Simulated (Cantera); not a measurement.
Source: NASA polynomial tables (part measured, part estimated), evaluated in Cantera. Values are per mole of reaction as written; species without (g) are pure solids or liquids, kept so even where they would boil at 1 bar. NbO: taken at fixed stoichiometry.

2 NH3(g) + 3 NbO ⇌ 3 Nb + 2 N(g) + 3 H2O(g)

```json
[
 {"T (K)": "300", "ΔH° (kJ)": "1570.8", "ΔS° (J/K)": "458.9", "ΔG° (kJ)": "1433.1", "log10 K": "-249.52", "condensed phases": "NbO(s), Nb(s)"},
 {"T (K)": "1273", "ΔH° (kJ)": "___", "ΔS° (J/K)": "___", "ΔG° (kJ)": "___", "log10 K": "___", "condensed phases": "NbO(s), Nb(s)"},
 {"T (K)": "1473", "ΔH° (kJ)": "___", "ΔS° (J/K)": "___", "ΔG° (kJ)": "___", "log10 K": "___", "condensed phases": "NbO(s), Nb(s)"},
 {"T (K)": "1673", "ΔH° (kJ)": "1553.0", "ΔS° (J/K)": "448.4", "ΔG° (kJ)": "802.9", "log10 K": "-25.07", "condensed phases": "NbO(s), Nb(s)"},
 {"T (K)": "1873", "ΔH° (kJ)": "1547.4", "ΔS° (J/K)": "445.2", "ΔG° (kJ)": "713.5", "log10 K": "-19.90", "condensed phases": "NbO(s), Nb(s)"},
 {"T (K)": "2073", "ΔH° (kJ)": "1541.5", "ΔS° (J/K)": "442.2", "ΔG° (kJ)": "624.8", "log10 K": "-15.74", "condensed phases": "NbO(s), Nb(s)"},
 {"T (K)": "2273", "ΔH° (kJ)": "___", "ΔS° (J/K)": "___", "ΔG° (kJ)": "___", "log10 K": "___", "condensed phases": "NbO(l), Nb(s)"},
 {"T (K)": "2473", "ΔH° (kJ)": "1274.8", "ΔS° (J/K)": "321.6", "ΔG° (kJ)": "479.4", "log10 K": "-10.13", "condensed phases": "NbO(l), Nb(s)"},
 {"T (K)": "2673", "ΔH° (kJ)": "1271.8", "ΔS° (J/K)": "320.5", "ΔG° (kJ)": "415.2", "log10 K": "-8.11", "condensed phases": "NbO(l), Nb(s)"},
 {"T (K)": "2873", "ΔH° (kJ)": "___", "ΔS° (J/K)": "___", "ΔG° (kJ)": "___", "log10 K": "___", "condensed phases": "NbO(l), Nb(l)"}
]
```

**Question.** What belongs in the gaps?

**Answer.** 
- 1273, ΔH° (kJ): 1563.2
- 1273, ΔS° (J/K): 455.3
- 1273, ΔG° (kJ): 983.6
- 1273, log10 K: -40.36
- 1473, ΔH° (kJ): 1558.4
- 1473, ΔS° (J/K): 451.8
- 1473, ΔG° (kJ): 892.9
- 1473, log10 K: -31.66
- 2273, ΔH° (kJ): 1279.6
- 2273, ΔS° (J/K): 323.7
- 2273, ΔG° (kJ): 543.9
- 2273, log10 K: -12.50
- 2873, ΔH° (kJ): 1347.8
- 2873, ΔS° (J/K): 348.1
- 2873, ΔG° (kJ): 347.6
- 2873, log10 K: -6.32
